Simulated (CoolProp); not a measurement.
A single-stage vapour-compression cycle with the fluid: evaporating at 324.15 K (dew point), condensing at 360.15 K (bubble point), superheat 0 K, subcooling 8 K, compressor efficiency 0.85, no pressure losses. The same conditions are run with several fluids, on thermodynamics alone (safety and materials aside).

Computed with CoolProp (reference Helmholtz-energy equation of state of each fluid (propane: Lemmon 2009; R123: Younglove 1994; toluene: Lemmon 2006; n-perfluorobutane: Gao 2022; diethyl ether: Thol 2014; cyclohexane: Zhou 2014)).

Question: Rank propane, R123, toluene, n-perfluorobutane, diethyl ether, cyclohexane by cooling COP, highest first.

Answer: toluene (7.23), cyclohexane (7.14), R123 (6.91), diethyl ether (6.87), propane (5.42), n-perfluorobutane (5.30)

| fluid | pressure ratio | discharge temperature (K) | refrigerating effect (kJ/kg) | volumetric capacity (kJ/m³) |
|---|---|---|---|---|
| propane | 2.04 | 367.3 | 191 | 7560 |
| R123 | 2.65 | 360.1 | 130 | 1740 |
| toluene | 3.84 | 362.3 | 346 | 153 |
| n-perfluorobutane | 2.36 | 360.2 | 42.6 | 2590 |
| diethyl ether | 2.73 | 360.1 | 273 | 1420 |
| cyclohexane | 3.24 | 360.2 | 319 | 381 |

The compression ends wet for: R123; n-perfluorobutane; diethyl ether; cyclohexane.
